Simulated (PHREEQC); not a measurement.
PHREEQC input (ion-association model, phreeqc.dat):

```
SOLUTION 1
  temp 25
  units mol/kgw
  pH 7 charge
  S(6) 0.0635
  Li 0.055
END
```

Output (species under 1e-12 mol/kgw left out):

```
Initial solution 1.

-----------------------------Solution composition------------------------------

	Elements           Molality       Moles

	Li                5.500e-02   5.500e-02
	S(6)              6.350e-02   6.350e-02

----------------------------Description of solution----------------------------

                                       pH  =   1.521      Charge balance
                                       pe  =   4.000
    Specific Conductance (µS/cm,  25°C)  = 16610
                        Density (g/cm³)  =   1.00180
                               Volume (L)  =   1.00474
                        Activity of water  =   0.997
                 Ionic strength (mol/kgw)  =   1.158e-01
                       Mass of water (kg)  =   1.000e+00
                 Total alkalinity (eq/kg)  =  -7.200e-02
                       Temperature (°C)  =  25.00
                  Electrical balance (eq)  =   5.255e-14
 Percent error, 100*(Cat-|An|)/(Cat+|An|)  =   0.00
                               Iterations  =   9
                                  Total H  = 1.110844e+02
                                  Total O  = 5.576022e+01

----------------------------Distribution of species----------------------------

                                               Log       Log       Log    mole V
   Species          Molality    Activity  Molality  Activity     Gamma  cm³/mol

   H+              3.681e-02   3.016e-02    -1.434    -1.521    -0.087      0.00
   H2O             5.551e+01   9.974e-01     1.744    -0.001     0.000     18.07
Li            5.500e-02
   Li+             5.282e-02   4.159e-02    -1.277    -1.381    -0.104     -1.12
   LiSO4-          2.176e-03   1.684e-03    -2.662    -2.774    -0.111     (0)
S(6)          6.350e-02
   HSO4-           3.519e-02   2.720e-02    -1.454    -1.565    -0.112     40.56
   SO4-2           2.614e-02   9.275e-03    -1.583    -2.033    -0.450     15.68
   LiSO4-          2.176e-03   1.684e-03    -2.662    -2.774    -0.111     (0)

------------------------------Saturation indices-------------------------------

  Phase               SI** log IAP   log K(298 K,   1 atm)

  H2(g)           -11.09    -14.19   -3.10  H2
  H2O(g)           -1.50     -0.00    1.50  H2O
  O2(g)           -61.11    -64.00   -2.89  O2

**For a gas, SI = log10(fugacity). Fugacity = pressure * phi / 1 atm.
  For ideal gases, phi = 1.
```

Precipitation was switched off in this run. Species that the database lacks are ignored. Rows of some solids may be left out of the saturation table. The pe isn't typed and stays at its default of 4, so the indices of metals, sulfur and redox gases mean little.
